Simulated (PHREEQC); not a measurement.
PHREEQC input (ion-association model, phreeqc.dat):

```
SOLUTION 1
  temp 75
  units mol/kgw
  pH 7 charge
  S(6) 0.11
  Cu(2) 0.11
  Cl 0.00069
  Fe(3) 0.00023
END
```

Output (species under 1e-12 mol/kgw left out):

```
Initial solution 1.

-----------------------------Solution composition------------------------------

	Elements           Molality       Moles

	Cl                6.900e-04   6.900e-04
	Cu(2)             1.100e-01   1.100e-01
	Fe(3)             2.300e-04   2.300e-04
	S(6)              1.100e-01   1.100e-01

----------------------------Description of solution----------------------------

                                       pH  =   3.958      Charge balance
                                       pe  =   4.000
    Specific Conductance (µS/cm,  75°C)  = 20374
                        Density (g/cm³)  =   0.99153
                               Volume (L)  =   1.02630
                        Activity of water  =   0.997
                 Ionic strength (mol/kgw)  =   2.177e-01
                       Mass of water (kg)  =   1.000e+00
                 Total alkalinity (eq/kg)  =  -4.600e-04
                       Temperature (°C)  =  75.00
                  Electrical balance (eq)  =   1.991e-13
 Percent error, 100*(Cat-|An|)/(Cat+|An|)  =   0.00
                               Iterations  =  12
                                  Total H  = 1.110142e+02
                                  Total O  = 5.594708e+01

----------------------------Distribution of species----------------------------

                                               Log       Log       Log    mole V
   Species          Molality    Activity  Molality  Activity     Gamma  cm³/mol

   H+              1.417e-04   1.102e-04    -3.849    -3.958    -0.109      0.00
   OH-             2.745e-09   1.857e-09    -8.561    -8.731    -0.170     -3.53
   H2O             5.551e+01   9.972e-01     1.744    -0.001     0.000     18.48
Cl            6.900e-04
   Cl-             5.154e-04   3.534e-04    -3.288    -3.452    -0.164     18.20
   CuCl+           1.745e-04   1.203e-04    -3.758    -3.920    -0.162     -6.00
   CuCl2           3.449e-08   3.627e-08    -7.462    -7.440     0.022     64.77
   FeCl+2          1.954e-09   5.026e-10    -8.709    -9.299    -0.590     (0)
Cu(2)         1.100e-01
   CuSO4           5.525e-02   5.809e-02    -1.258    -1.236     0.022     16.71
   Cu+2            5.412e-02   1.554e-02    -1.267    -1.809    -0.542    -26.70
   Cu2(OH)2+2      2.260e-04   6.070e-05    -3.646    -4.217    -0.571     (0)
   CuCl+           1.745e-04   1.203e-04    -3.758    -3.920    -0.162     -6.00
   CuOH+           2.040e-06   1.406e-06    -5.690    -5.852    -0.162     (0)
   CuCl2           3.449e-08   3.627e-08    -7.462    -7.440     0.022     64.77
   Cu(OH)2         2.527e-08   2.657e-08    -7.597    -7.576     0.022     (0)
Fe(3)         2.300e-04
   Fe(OH)2+        1.857e-04   1.338e-04    -3.731    -3.874    -0.142     (0)
   FeOH+2          3.423e-05   8.805e-06    -4.466    -5.055    -0.590     (0)
   FeSO4+          6.557e-06   4.670e-06    -5.183    -5.331    -0.147     (0)
   Fe(SO4)2-       2.285e-06   1.645e-06    -5.641    -5.784    -0.143     (0)
   Fe(OH)3         9.587e-07   1.008e-06    -6.018    -5.997     0.022     (0)
   Fe+3            1.160e-07   1.212e-08    -6.935    -7.917    -0.981     (0)
   Fe2(OH)2+4      6.833e-08   3.556e-10    -7.165    -9.449    -2.284     (0)
   FeHSO4+2        7.073e-09   1.900e-09    -8.150    -8.721    -0.571     (0)
   FeCl+2          1.954e-09   5.026e-10    -8.709    -9.299    -0.590     (0)
   Fe3(OH)4+5      7.075e-10   1.912e-13    -9.150   -12.718    -3.568     (0)
   Fe(OH)4-        6.452e-11   4.648e-11   -10.190   -10.333    -0.142     (0)
S(6)          1.100e-01
   CuSO4           5.525e-02   5.809e-02    -1.258    -1.236     0.022     16.71
   SO4-2           5.402e-02   1.362e-02    -1.267    -1.866    -0.598     17.99
   HSO4-           7.210e-04   5.191e-04    -3.142    -3.285    -0.143     41.96
   FeSO4+          6.557e-06   4.670e-06    -5.183    -5.331    -0.147     (0)
   Fe(SO4)2-       2.285e-06   1.645e-06    -5.641    -5.784    -0.143     (0)
   FeHSO4+2        7.073e-09   1.900e-09    -8.150    -8.721    -0.571     (0)

------------------------------Saturation indices-------------------------------

  Phase               SI** log IAP   log K(348 K,   1 atm)

  Fe(OH)3(a)       -0.94      3.95    4.89  Fe(OH)3
  Goethite          6.48      3.95   -2.52  FeOOH
  H2(g)           -16.12    -19.25   -3.13  H2
  H2O(g)           -0.42     -0.00    0.42  H2O
  Hematite         15.16      7.91   -7.26  Fe2O3
  O2(g)           -36.96    -40.06   -3.10  O2

**For a gas, SI = log10(fugacity). Fugacity = pressure * phi / 1 atm.
  For ideal gases, phi = 1.
```

Precipitation was switched off in this run. Examples of supersaturated solids here: Hematite (slow to form), Goethite (slow to form). Others may be too. Away from 25 °C the constants follow the database's enthalpies or fits; those with neither stay at their 25 °C values. Rows of some solids may be left out of the saturation table. The pe isn't typed and stays at its default of 4, so the indices of metals, sulfur and redox gases mean little. Solids whose constants lack an enthalpy keep their 25 °C log K in the table.
